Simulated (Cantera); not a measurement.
Cantera with NASA thermochemical tables; ideal gases at 1 bar, condensed phases pure. Values are per mole of reaction as written; species without (g) are pure solids or liquids, kept so even where they would boil at 1 bar.

O(g) + Hg → HgO

| T (K) | ΔH° (kJ) | ΔS° (J/K) | ΔG° (kJ) | log10 K |
|---|---|---|---|---|
| 425 | ? | ? | ? | ? |
| 475 | -340.2 | -167.6 | -260.6 | 28.66 |
| 525 | -340.0 | -167.3 | -252.2 | 25.09 |
| 575 | ? | ? | ? | ? |
| 625 | -339.5 | -166.4 | -235.5 | 19.68 |
| 675 | -339.2 | -165.8 | -227.2 | 17.58 |
| 725 | ? | ? | ? | ? |
| 775 | ? | ? | ? | ? |

Q: Fill in the missing entries.

A: 
- 425, ΔH° (kJ): -340.3
- 425, ΔS° (J/K): -167.8
- 425, ΔG° (kJ): -269.0
- 425, log10 K: 33.06
- 575, ΔH° (kJ): -339.8
- 575, ΔS° (J/K): -166.9
- 575, ΔG° (kJ): -243.9
- 575, log10 K: 22.15
- 725, ΔH° (kJ): -338.8
- 725, ΔS° (J/K): -165.3
- 725, ΔG° (kJ): -219.0
- 725, log10 K: 15.77
- 775, ΔH° (kJ): -338.4
- 775, ΔS° (J/K): -164.7
- 775, ΔG° (kJ): -210.7
- 775, log10 K: 14.20
